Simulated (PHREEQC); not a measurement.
PHREEQC input (Pitzer model, pitzer.dat):

```
SOLUTION 1
  temp 34
  units mol/kgw
  pH 7 charge
  C(4) 1.52
  Na 2.08
END
```

Output (species under 1e-12 mol/kgw left out):

```
Initial solution 1.

-----------------------------Solution composition------------------------------

	Elements           Molality       Moles

	C(4)              1.520e+00   1.520e+00
	Na                2.080e+00   2.080e+00

----------------------------Description of solution----------------------------

                                       pH  =   9.118      Charge balance
                                       pe  =   4.000
    Specific Conductance (µS/cm,  34°C)  = 107201
                        Density (g/cm³)  =   1.09736
                               Volume (L)  =   1.03885
                        Activity of water  =   0.955
                 Ionic strength (mol/kgw)  =   2.640e+00
                       Mass of water (kg)  =   1.000e+00
                 Total alkalinity (eq/kg)  =   2.080e+00
                       Total CO2 (mol/kg)  =   1.520e+00
                       Temperature (°C)  =  34.00
                  Electrical balance (eq)  =  -4.993e-10
 Percent error, 100*(Cat-|An|)/(Cat+|An|)  =  -0.00
                               Iterations  =  16
                         Gamma iterations  =   4
                      Osmotic coefficient  =   0.70989
                         Density of water  =   0.99437
                                  Total H  = 1.119718e+02
                                  Total O  = 6.006589e+01

----------------------------Distribution of species----------------------------

                                                    MacInnes  MacInnes
                                MacInnes       Log       Log       Log    mole V
   Species          Molality    Activity  Molality  Activity     Gamma  cm³/mol

   OH-             3.906e-05   2.446e-05    -4.408    -4.611    -0.203      0.65
   H+              1.852e-09   7.616e-10    -8.732    -9.118    -0.386      0.00
   H2O             5.551e+01   9.550e-01     1.744    -0.020     0.000     18.12
C(4)          1.520e+00
   HCO3-           9.593e-01   3.284e-01    -0.018    -0.484    -0.465     30.79
   CO3-2           5.603e-01   2.319e-02    -0.252    -1.635    -1.383      4.17
   CO2             3.694e-04   5.261e-04    -3.432    -3.279     0.154     34.87
Na            2.080e+00
   Na+             2.080e+00   1.056e+00     0.318     0.024    -0.294      0.63

------------------------------Saturation indices-------------------------------

  Phase               SI** log IAP   log K(307 K,   1 atm)

  CO2(g)           -1.71     -3.28   -1.57  CO2
  H2O(g)           -1.30     -0.02    1.28  H2O
  Nahcolite         0.01    -10.73  -10.74  NaHCO3
  Natron           -0.96     -1.79   -0.82  Na2CO3:10H2O
  Trona            -0.97    -12.36  -11.38  Na3H(CO3)2:2H2O

**For a gas, SI = log10(fugacity). Fugacity = pressure * phi / 1 atm.
  For ideal gases, phi = 1.
```

No solid was allowed to form. In brines, pH and single-ion activities rest on the MacInnes convention. Rows of some solids may be left out of the saturation table. The pe isn't typed and stays at its default of 4, so the indices of metals, sulfur and redox gases mean little. Solids whose constants lack an enthalpy keep their 25 °C log K in the table.
